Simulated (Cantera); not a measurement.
A perfectly stirred reactor is fed with C2H6 : O2 : N2 = 1 : 3.18 : 12 (molar parts), equivalence ratio 1.1, at 15000 Torr; it is adiabatic with a 325 K inlet, and is followed from long to short residence time, starting on the burning branch (τ in s: 0.37, 0.12, 0.038, 0.012, 0.0039, 0.0013, 0.0004, 0.00013, 4.2e-05).

Detailed kinetics in Cantera: GRI-Mech 3.0 (53 species, 325 reactions). The pressure lies above the range GRI-Mech 3.0 was tuned for (to about 10 atm).

Task: What does this change do: inlet temperature 325 to 725 K?

Result: 
```csv
quantity,before,after
"blow-out, bracketed by the residence times tried","burning at 42.0 µs, the shortest tried","burning at 42.0 µs, the shortest tried"
x(C2H6) at τ = 0.370 s,1.19e-8,2.80e-9
x(O2) at τ = 0.370 s,6.98e-5,0.000869
x(OH) at τ = 0.370 s,0.000587,0.00265
x(HCN) at τ = 0.370 s,1.18e-7,3.34e-8
x(H2O2) at τ = 0.370 s,2.68e-8,1.72e-7
x(C2H6) at τ = 3.90 ms,9.46e-7,2.60e-7
x(O2) at τ = 3.90 ms,0.000513,0.00118
x(OH) at τ = 3.90 ms,0.00110,0.00292
x(HCN) at τ = 3.90 ms,3.67e-6,1.78e-6
x(H2O2) at τ = 3.90 ms,1.06e-7,2.11e-7
```

Task: What does this change do: 0.76 parts CO2 added?

Result: 
```json
[
 {"quantity": "blow-out, bracketed by the residence times tried", "before": "burning at 42.0 µs, the shortest tried", "after": "burning at 42.0 µs, the shortest tried"},
 {"quantity": "x(C2H6) at τ = 0.370 s", "before": "1.19e-8", "after": "2.28e-8"},
 {"quantity": "x(O2) at τ = 0.370 s", "before": "6.98e-5", "after": "4.40e-5"},
 {"quantity": "x(OH) at τ = 0.370 s", "before": "0.000587", "after": "0.000328"},
 {"quantity": "x(HCN) at τ = 0.370 s", "before": "1.18e-7", "after": "1.58e-7"},
 {"quantity": "x(H2O2) at τ = 0.370 s", "before": "2.68e-8", "after": "1.48e-8"},
 {"quantity": "x(C2H6) at τ = 3.90 ms", "before": "9.46e-7", "after": "1.56e-6"},
 {"quantity": "x(O2) at τ = 3.90 ms", "before": "0.000513", "after": "0.000649"},
 {"quantity": "x(OH) at τ = 3.90 ms", "before": "0.00110", "after": "0.000870"},
 {"quantity": "x(HCN) at τ = 3.90 ms", "before": "3.67e-6", "after": "2.95e-6"},
 {"quantity": "x(H2O2) at τ = 3.90 ms", "before": "1.06e-7", "after": "1.21e-7"}
]
```

Task: What does this change do: pressure from 15000 Torr to 760 Torr?

Result: 
| quantity | before | after |
|---|---|---|
| blow-out, bracketed by the residence times tried | burning at 42.0 µs, the shortest tried | burning at 0.130 ms, out at 42.0 µs |
| x(C2H6) at τ = 0.370 s | 1.19e-8 | 6.92e-8 |
| x(O2) at τ = 0.370 s | 6.98e-5 | 0.00107 |
| x(OH) at τ = 0.370 s | 0.000587 | 0.00240 |
| x(HCN) at τ = 0.370 s | 1.18e-7 | 3.62e-7 |
| x(H2O2) at τ = 0.370 s | 2.68e-8 | 2.43e-8 |
| x(C2H6) at τ = 3.90 ms | 9.46e-7 | 4.59e-6 |
| x(O2) at τ = 3.90 ms | 0.000513 | 0.00656 |
| x(OH) at τ = 3.90 ms | 0.00110 | 0.00595 |
| x(HCN) at τ = 3.90 ms | 3.67e-6 | 1.82e-6 |
| x(H2O2) at τ = 3.90 ms | 1.06e-7 | 1.02e-7 |
